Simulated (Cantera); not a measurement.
**Adiabatic ignition**

An adiabatic, constant-volume homogeneous reactor starts with C2H4 : O2 : N2 = 1 : 2.73 : 10.3 (molar parts), at 1075 K and 21.0 bar.

Model: GRI-Mech 3.0 (53 species, 325 reactions), integrated in Cantera. GRI-Mech 3.0 was tuned for natural gas; its chemistry of ethylene as a main component is partial and can be far from experiment. The pressure lies above the range GRI-Mech 3.0 was tuned for (to about 10 atm). Above 3000 K some thermodynamic fits are extrapolated.

| t (s) | T (K) | P (bar) | x C2H4 | x O2 | x C2H | x OH | x HCN | x CH2 |
|---|---|---|---|---|---|---|---|---|
| 8.00e-6 | 1075 | 21.0 | 0.0713 | 0.195 | <1e-12 | <1e-12 | <1e-12 | <1e-12 |
| 2.14e-5 | 1075 | 21.0 | 0.0713 | 0.195 | <1e-12 | <1e-12 | <1e-12 | <1e-12 |
| 5.72e-5 | 1075 | 21.0 | 0.0713 | 0.195 | <1e-12 | <1e-12 | <1e-12 | <1e-12 |
| 0.000153 | 1075 | 21.0 | 0.0713 | 0.195 | <1e-12 | <1e-12 | <1e-12 | <1e-12 |
| 0.000409 | 1075 | 21.0 | 0.0713 | 0.195 | <1e-12 | <1e-12 | <1e-12 | <1e-12 |
| 0.00109 | 1075 | 21.0 | 0.0713 | 0.195 | <1e-12 | <1e-12 | <1e-12 | <1e-12 |
| 0.00293 | 1075 | 21.0 | 0.0713 | 0.195 | <1e-12 | <1e-12 | <1e-12 | <1e-12 |
| 0.00782 | 1075 | 21.0 | 0.0713 | 0.195 | <1e-12 | <1e-12 | <1e-12 | <1e-12 |
| 0.0209 | 3176 | 64.9 | <1e-12 | 0.00885 | <1e-12 | 0.0131 | 7.81e-8 | 3.96e-12 |
| 0.0559 | 3176 | 64.9 | <1e-12 | 0.00885 | <1e-12 | 0.0131 | 7.81e-8 | 3.96e-12 |
| 0.150 | 3176 | 64.9 | <1e-12 | 0.00885 | <1e-12 | 0.0131 | 7.81e-8 | 3.96e-12 |
| 0.400 | 3176 | 64.9 | <1e-12 | 0.00885 | <1e-12 | 0.0131 | 7.81e-8 | 3.96e-12 |
x: mole fraction; the columns are a selection and need not sum to one.

- time of steepest temperature rise = 11.6 ms
- temperature at 0.400 s = 3176 K
- equilibrium temperature = 3176 K
- x(C2H4) at 0.400 s = <1e-12 (gas-phase equilibrium <1e-12)
- x(O2) at 0.400 s = 0.00885 (gas-phase equilibrium 0.00885)
- x(C2H) at 0.400 s = <1e-12 (gas-phase equilibrium <1e-12)
